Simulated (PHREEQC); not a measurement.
PHREEQC input (ion-association model, phreeqc.dat):

```
SOLUTION 1
  temp 25
  units mmol/kgw
  pH 7 charge
  F 49
  N(-3) 10
  Si 0.11
  P 0.14
  C(4) 1 CO2(g) 0
END
```

Output:

```
Initial solution 1.

-----------------------------Solution composition------------------------------

	Elements           Molality       Moles

	C(4)              3.379e-02   3.379e-02  Equilibrium with CO2(g)
	F                 4.900e-02   4.900e-02
	N(-3)             1.000e-02   1.000e-02
	P                 1.400e-04   1.400e-04
	Si                1.100e-04   1.100e-04

----------------------------Description of solution----------------------------

                                       pH  =   2.621      Charge balance
                                       pe  =   4.000
    Specific Conductance (µS/cm,  25°C)  = 2095
                        Density (g/cm³)  =   0.99789
                               Volume (L)  =   1.00477
                        Activity of water  =   0.998
                 Ionic strength (mol/kgw)  =   1.275e-02
                       Mass of water (kg)  =   1.000e+00
                 Total alkalinity (eq/kg)  =  -3.914e-02
                       Total CO2 (mol/kg)  =   3.379e-02
                       Temperature (°C)  =  25.00
                  Electrical balance (eq)  =  -4.065e-16
 Percent error, 100*(Cat-|An|)/(Cat+|An|)  =  -0.00
                               Iterations  =  12
                                  Total H  = 1.110914e+02
                                  Total O  = 5.557436e+01

----------------------------Distribution of species----------------------------

                                               Log       Log       Log    mole V
   Species          Molality    Activity  Molality  Activity     Gamma  cm³/mol

   H+              2.644e-03   2.393e-03    -2.578    -2.621    -0.043      0.00
   OH-             4.748e-12   4.222e-12   -11.323   -11.374    -0.051     -4.02
   H2O             5.551e+01   9.984e-01     1.744    -0.001     0.000     18.07
C(4)          3.379e-02
   CO2             3.374e-02   3.384e-02    -1.472    -1.471     0.001     34.43
   (CO2)2          2.096e-05   2.102e-05    -4.679    -4.677     0.001     68.87
   HCO3-           7.012e-06   6.278e-06    -5.154    -5.202    -0.048     24.79
   CO3-2           1.914e-13   1.230e-13   -12.718   -12.910    -0.192     -4.96
F             4.900e-02
   HF              3.459e-02   3.469e-02    -1.461    -1.460     0.001     12.50
   F-              1.087e-02   9.664e-03    -1.964    -2.015    -0.051     -1.24
   HF2-            1.443e-03   1.286e-03    -2.841    -2.891    -0.050     22.14
   SiF6-2          1.100e-04   7.032e-05    -3.959    -4.153    -0.194     42.88
H(0)          8.087e-17
   H2              4.044e-17   4.056e-17   -16.393   -16.392     0.001     28.61
N(-3)         1.000e-02
   NH4+            1.000e-02   8.857e-03    -2.000    -2.053    -0.053     18.03
   NH3             2.103e-09   2.109e-09    -8.677    -8.676     0.001     24.42
O(0)          0.000e+00
   O2              0.000e+00   0.000e+00   -59.599   -59.597     0.001     30.40
P             1.400e-04
   H2PO4-          1.065e-04   9.535e-05    -3.973    -4.021    -0.048     33.30
   H3PO4           3.350e-05   3.360e-05    -4.475    -4.474     0.001     47.41
   HPO4-2          3.870e-09   2.473e-09    -8.412    -8.607    -0.194      7.02
   PO4-3           1.317e-18   4.659e-19   -17.880   -18.332    -0.451    -22.56
Si            1.100e-04
   SiF6-2          1.100e-04   7.032e-05    -3.959    -4.153    -0.194     42.88
   H4SiO4          1.722e-12   1.727e-12   -11.764   -11.763     0.001     52.08
   H3SiO4-         1.194e-19   1.064e-19   -18.923   -18.973    -0.050     28.05
   H2SiO4-2        4.704e-30   3.024e-30   -29.328   -29.519    -0.192     (0)

------------------------------Saturation indices-------------------------------

  Phase               SI** log IAP   log K(298 K,   1 atm)

  Chalcedony       -8.21    -11.76   -3.55  SiO2
  CO2(g)           -0.00     -1.47   -1.47  CO2	 Pressure   1.0 atm, phi 0.994
  H2(g)           -13.29    -16.39   -3.10  H2
  H2O(g)           -1.50     -0.00    1.50  H2O
  NH3(g)          -10.47     -8.68    1.80  NH3
  O2(g)           -56.71    -59.60   -2.89  O2
  Quartz           -7.78    -11.76   -3.98  SiO2
  SiO2(a)          -9.05    -11.76   -2.71  SiO2

**For a gas, SI = log10(fugacity). Fugacity = pressure * phi / 1 atm.
  For ideal gases, phi = 1.
```

No solid was allowed to form. SiF6-2 is the database's only silicon fluoride. Rows of some solids may be left out of the saturation table. The pe isn't typed and stays at its default of 4, so the indices of metals, sulfur and redox gases mean little. The printed conductance leaves out ions that have no diffusion coefficient in the database.
